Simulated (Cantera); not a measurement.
What does this Cantera script print?

```python
import numpy as np
import cantera as ct

gas = ct.Solution("gri30.yaml")
gas.TPX = 948, 210000, {'CH2O': 0.0085, 'O2': 0.0081, 'N2': 1}
reactor = ct.IdealGasConstPressureReactor(gas, energy="off", clone=False)
net = ct.ReactorNet([reactor])
net.rtol, net.atol = 1e-08, 1e-18
show = ['CH2O', 'O2', 'HCN', 'C2H6', 'HCO', 'H2O2', 'C2H4']
times = np.geomspace(0.0001, 7, 11)

steps = ct.SolutionArray(gas, extra=["t"])
rows = []
print(f"{'t/s':>10s}{'T/K':>9s}{'P/Pa':>11s}" + "".join(f"{s:>11s}" for s in show))
for t in times:
    while net.time < t:
        t_next = net.step()
        steps.append(gas.state, t=t_next)
    rows.append([np.interp(t, steps.t, y) for y in (steps.T, steps.P, *steps(*show).X.T)])
    print(f"{t:10.3e}{rows[-1][0]:9.1f}{rows[-1][1]:11.4g}" + "".join(f"{x:11.3e}" for x in rows[-1][2:]))
rate = np.gradient(steps.T, steps.t)
print("integrator steps:", len(steps.t))
if steps.T.max() > steps.T[0] + 200:
    print(f"time of steepest temperature rise: {steps.t[rate.argmax()]:.4e} s")
gas.TPX = 948, 210000, {'CH2O': 0.0085, 'O2': 0.0081, 'N2': 1}
gas.equilibrate("TP")
print(f"equilibrium (TP): T = {gas.T:.1f} K  " + "  ".join(f"{s} {gas[s].X[0]:.3e}" for s in show))
```

It prints:

```
       t/s      T/K       P/Pa       CH2O         O2        HCN       C2H6        HCO       H2O2       C2H4
 1.000e-04    948.0    2.1e+05  8.361e-03  7.968e-03  2.433e-25  7.688e-33  6.324e-11  2.037e-09  2.083e-32
 3.051e-04    948.0    2.1e+05  8.361e-03  7.968e-03  1.004e-24  9.932e-31  1.004e-10  1.902e-08  4.125e-31
 9.311e-04    948.0    2.1e+05  8.361e-03  7.967e-03  5.573e-24  2.170e-28  2.238e-10  1.776e-07  2.022e-29
 2.841e-03    948.0    2.1e+05  8.358e-03  7.965e-03  4.685e-23  1.046e-25  7.873e-10  1.809e-06  4.035e-27
 8.670e-03    948.0    2.1e+05  8.301e-03  7.921e-03  1.069e-21  6.889e-22  7.643e-09  3.471e-05  2.531e-23
 2.646e-02    948.0    2.1e+05  6.480e-03  6.827e-03  5.317e-19  1.412e-18  7.334e-08  7.202e-04  1.651e-19
 8.073e-02    948.0    2.1e+05  3.654e-09  3.925e-03  4.790e-16  1.603e-17  1.138e-10  2.159e-05  5.898e-17
 2.464e-01    948.0    2.1e+05  1.058e-10  3.680e-03  4.696e-16  3.625e-18  2.041e-11  2.558e-06  2.239e-17
 7.518e-01    948.0    2.1e+05  6.774e-11  3.276e-03  4.509e-16  4.705e-19  1.654e-11  1.840e-06  2.829e-18
 2.294e+00    948.0    2.1e+05  3.866e-11  2.526e-03  4.073e-16  4.509e-20  1.030e-11  8.999e-07  7.342e-20
 7.000e+00    948.0    2.1e+05  1.635e-11  1.600e-03  3.472e-16  6.648e-22  4.821e-12  2.861e-07  9.217e-22
integrator steps: 1559
equilibrium (TP): T = 948.0 K  CH2O 1.708e-13  O2 3.442e-20  HCN 2.988e-12  C2H6 2.322e-24  HCO 2.419e-16  H2O2 2.949e-21  C2H4 3.192e-22
```

Model: GRI-Mech 3.0 (53 species, 325 reactions), integrated in Cantera. Below about 1000 K GRI-Mech 3.0 lacks low-temperature oxidation paths.
